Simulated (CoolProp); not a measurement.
R1234yf at 298.15 K and 1.23 MPa flows at 0.42 m/s in a round tube of 100 mm bore and 45 µm roughness, fully developed (64/Re and Nu = 3.66 if laminar; Colebrook and Gnielinski if turbulent). Each further row changes one setting.

Values from CoolProp's reference Helmholtz-energy equation of state, Lemmon 2022.

| case | Reynolds number | Darcy friction factor | pressure drop (Pa/m) | heat-transfer coefficient (W/(m² K)) | mass flow (kg/h) |
|---|---|---|---|---|---|
| as stated | … | … | 17.3 | … | … |
| velocity 0.84 m/s | 625000 | 0.0172 | 66.3 | 1620 | … |
| diameter 200 mm | 625000 | … | … | … | 52100 |

Question: Some entries are withheld; supply them.

Answer: 
- as stated, Reynolds number: 312000
- as stated, Darcy friction factor: 0.0179
- as stated, heat-transfer coefficient (W/(m² K)): 835
- as stated, mass flow (kg/h): 13000
- velocity 0.84 m/s, mass flow (kg/h): 26000
- diameter 200 mm, Darcy friction factor: 0.0154
- diameter 200 mm, pressure drop (Pa/m): 7.44
- diameter 200 mm, heat-transfer coefficient (W/(m² K)): 742

Viscosity comes from a separate model (Bell 2016), an estimate that may be off by 10 % or more. Thermal conductivity comes from a separate model (Perkins 2011).
